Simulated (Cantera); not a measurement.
An isothermal, constant-pressure homogeneous reactor starts with 31.6 % CH4, 66.4 % CO2, 1.96 % H2O, at 1875 K and 4.44 atm.

Detailed kinetics in Cantera: GRI-Mech 3.0 (53 species, 325 reactions).

One state of this run: x CH4 = 0.0593; x CO2 = 0.365; x CH2CO = 0.000112; x HO2 = 1.29e-11; x H2O2 = 3.19e-11; x C2H6 = 0.000150; x CH2O = 3.62e-5. x: mole fraction; the columns are a selection and need not sum to one.

Q: Which value of t (s) does it belong to?
(A) 3.03e-5
(B) 1.00
(C) 0.000306
(D) 0.000972

A: D, 0.000972
